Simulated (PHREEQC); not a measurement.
Model water analysis in mg/L, 30 °C, pH 3.04, pe 11.4:

```
constituent               mg/L
-----------------------  -----
Na                         306
K                         3.68
Ca                         222
Mg                        20.4
Cl                         357
S(6) as SO4                881
Cd                        3.67
O(0) (dissolved oxygen)   1.12
Mn(2)                    0.436
Pb                         116
Ba                        2.75
Al                       0.277
```

Valence states are taken as typed.

Computed with PHREEQC (ion-association model, phreeqc.dat).

Task: Give the saturation index SI = log(IAP/K) of Pb(OH)2 (Pb(OH)2), Gibbsite (Al(OH)3), Gypsum (CaSO4:2H2O), Halite (NaCl), Anglesite (PbSO4), Barite (BaSO4), before anything precipitates. Which could form?

Result: Pb(OH)2 -5.80; Gibbsite -4.97; Gypsum -0.56; Halite -5.61; Anglesite +1.39; Barite +2.06. Supersaturated: Anglesite, Barite. (pH 3.04.)
